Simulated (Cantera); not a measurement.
## Silicon carbide growth: CH3SiCl3 + C3H8 + H2

Charge: 1 mol CH3SiCl3, 0.0092 mol C3H8, a varied amount of H2, held at 0.0930 bar.

These are equilibrium values from Cantera (NASA tables, ideal gas, pure condensed phases), not measurements of a reactor. Candidate condensed phases: C, C6H6, C7H8, C8H18, Si, SiC; 109 gas species. The feed counts by its element totals alone. The tables' values for SiCl3 are old estimates. Equilibrium is a limit: real reactors are often held back by kinetics, nucleation or transport.

Stable condensed phases:

```
T in °C \ n(H2) in mol
          66  97 130 160 190 220 250 280 310 340
   2277    A   A   A   A   A   A   A   A   A   A
   2177    A   A   A   A   A   A   A   A   A   A
   2077    B   B   B   B   A   A   A   A   A   A
   1977    B   B   B   B   B   B   B   B   B   B
   1877    B   B   B   B   B   B   B   B   B   B
   1777    B   B   B   B   B   B   B   B   B   B
   1677    B   B   B   B   B   B   B   B   B   B
   1577    C   B   B   B   B   B   B   B   B   B
   1477    C   C   B   B   B   B   B   B   B   B
   1377    C   C   C   B   B   B   B   B   B   B
   1277    C   C   C   B   B   B   B   B   B   B
   1177    C   B   B   B   B   B   B   B   B   B
   1077    B   B   B   B   B   B   B   B   B   B
    977    B   B   B   B   B   B   B   B   B   B
```

A: gas only; B: SiC; C: C + SiC.
